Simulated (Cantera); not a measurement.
Cantera run, input and output.

```python
import numpy as np
import cantera as ct

gas = ct.Solution("gri30.yaml")
gas.TPX = 1498, 100000, {'C2H4': 1, 'O2': 3.49, 'N2': 13.1}
reactor = ct.IdealGasConstPressureReactor(gas, energy="on", clone=False)
net = ct.ReactorNet([reactor])
net.rtol, net.atol = 1e-08, 1e-16
show = ['C2H4', 'O2', 'C2H', 'H2', 'C2H2']
times = np.geomspace(1e-06, 9, 14)

steps = ct.SolutionArray(gas, extra=["t"])
rows = []
print(f"{'t/s':>10s}{'T/K':>9s}{'P/Pa':>11s}" + "".join(f"{s:>11s}" for s in show))
for t in times:
    while net.time < t:
        t_next = net.step()
        steps.append(gas.state, t=t_next)
    rows.append([np.interp(t, steps.t, y) for y in (steps.T, steps.P, *steps(*show).X.T)])
    print(f"{t:10.3e}{rows[-1][0]:9.1f}{rows[-1][1]:11.4g}" + "".join(f"{x:11.3e}" for x in rows[-1][2:]))
rate = np.gradient(steps.T, steps.t)
print("integrator steps:", len(steps.t))
if steps.T.max() > steps.T[0] + 200:
    print(f"time of steepest temperature rise: {steps.t[rate.argmax()]:.4e} s")
gas.TPX = 1498, 100000, {'C2H4': 1, 'O2': 3.49, 'N2': 13.1}
gas.equilibrate("HP")
print(f"equilibrium (HP): T = {gas.T:.1f} K  " + "  ".join(f"{s} {gas[s].X[0]:.3e}" for s in show))
```

It prints:

```
       t/s      T/K       P/Pa       C2H4         O2        C2H         H2       C2H2
 1.000e-06   1498.0      1e+05  5.685e-02  1.984e-01  5.653e-17  5.497e-07  5.493e-07
 3.427e-06   1498.0      1e+05  5.685e-02  1.984e-01  1.821e-15  1.891e-06  1.884e-06
 1.175e-05   1498.0      1e+05  5.684e-02  1.984e-01  4.068e-13  7.306e-06  6.627e-06
 4.026e-05   2347.1      1e+05  1.688e-09  6.408e-02  2.410e-09  1.049e-02  4.902e-08
 1.380e-04   2571.3      1e+05  1.100e-24  4.755e-02  1.961e-20  1.147e-02  2.102e-19
 4.728e-04   2756.5      1e+05  1.598e-24  4.324e-02  6.537e-20  8.639e-03  6.541e-19
 1.621e-03   2766.0      1e+05  1.772e-24  4.015e-02  7.015e-20  8.437e-03  7.325e-19
 5.554e-03   2761.1      1e+05  1.835e-24  3.819e-02  6.862e-20  8.483e-03  7.401e-19
 1.903e-02   2760.9      1e+05  1.838e-24  3.810e-02  6.855e-20  8.485e-03  7.404e-19
 6.523e-02   2760.9      1e+05  1.838e-24  3.810e-02  6.855e-20  8.485e-03  7.404e-19
 2.236e-01   2760.9      1e+05  1.838e-24  3.810e-02  6.855e-20  8.485e-03  7.404e-19
 7.662e-01   2760.9      1e+05  1.838e-24  3.810e-02  6.855e-20  8.485e-03  7.404e-19
 2.626e+00   2760.9      1e+05  1.838e-24  3.810e-02  6.855e-20  8.485e-03  7.404e-19
 9.000e+00   2760.9      1e+05  1.838e-24  3.810e-02  6.855e-20  8.485e-03  7.404e-19
integrator steps: 1662
time of steepest temperature rise: 3.6502e-05 s
equilibrium (HP): T = 2760.9 K  C2H4 2.092e-24  O2 3.810e-02  C2H 7.204e-20  H2 8.485e-03  C2H2 7.852e-19
```

Cantera simulation using GRI-Mech 3.0 (53 species, 325 reactions); the numbers are that mechanism's predictions, not measurements. GRI-Mech 3.0 was tuned for natural gas; its chemistry of ethylene as a main component is partial and can be far from experiment.
